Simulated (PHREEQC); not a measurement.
PHREEQC input (ion-association model, wateq4f.dat):

```
SOLUTION 1
  temp 25
  units mmol/kgw
  pH 7 charge
  Se(4) 49
  C(4) 0.031
  Na 0.031
END
```

Output (species under 1e-08 mol/kgw left out):

```
Initial solution 1.

-----------------------------Solution composition------------------------------

	Elements           Molality       Moles

	C(4)              3.100e-05   3.100e-05
	Na                3.100e-05   3.100e-05
	Se(4)             4.900e-02   4.900e-02

----------------------------Description of solution----------------------------

                                       pH  =   2.073      Charge balance
                                       pe  =   4.000
                        Activity of water  =   0.999
                 Ionic strength (mol/kgw)  =   9.260e-03
                       Mass of water (kg)  =   1.000e+00
                 Total alkalinity (eq/kg)  =  -9.797e-02
                       Total CO2 (mol/kg)  =   3.100e-05
                       Temperature (°C)  =  25.00
                  Electrical balance (eq)  =   2.744e-17
 Percent error, 100*(Cat-|An|)/(Cat+|An|)  =   0.00
                               Iterations  =   9
                                  Total H  = 1.111104e+02
                                  Total O  = 5.565328e+01

----------------------------Distribution of species----------------------------

                                               Log       Log       Log    mole V
   Species          Molality    Activity  Molality  Activity     Gamma  cm³/mol

   H+              9.229e-03   8.451e-03    -2.035    -2.073    -0.038      0.00
   H2O             5.551e+01   9.990e-01     1.744    -0.000     0.000     18.07
C(4)          3.100e-05
   CO2             3.100e-05   3.106e-05    -4.509    -4.508     0.001     (0)
Na            3.100e-05
   Na+             3.100e-05   2.809e-05    -4.509    -4.552    -0.043     (0)
Se(4)         4.900e-02
   H2SeO3          3.974e-02   3.983e-02    -1.401    -1.400     0.001     (0)
   HSeO3-          9.260e-03   8.380e-03    -2.033    -2.077    -0.043     (0)

------------------------------Saturation indices-------------------------------

  Phase               SI** log IAP   log K(298 K,   1 atm)

  CO2(g)           -3.04     -4.51   -1.47  CO2
  H2(g)           -12.15    -15.30   -3.15  H2
  H2O(g)           -1.51     -0.00    1.51  H2O
  Nahcolite       -12.79    -13.34   -0.55  NaHCO3
  Natron          -24.84    -26.15   -1.31  Na2CO3:10H2O
  O2(g)           -58.90    -61.79   -2.89  O2
  SeO2             -4.27    -12.65   -8.38  SeO2
  Thermonatrite   -26.27    -26.15    0.12  Na2CO3:H2O
  Trona           -38.69    -39.49   -0.80  NaHCO3:Na2CO3:2H2O

**For a gas, SI = log10(fugacity). Fugacity = pressure * phi / 1 atm.
  For ideal gases, phi = 1.
```

This is a speciation only: nothing precipitates in the calculation. Rows of some solids may be left out of the saturation table. The pe isn't typed and stays at its default of 4, so the indices of metals, sulfur and redox gases mean little.
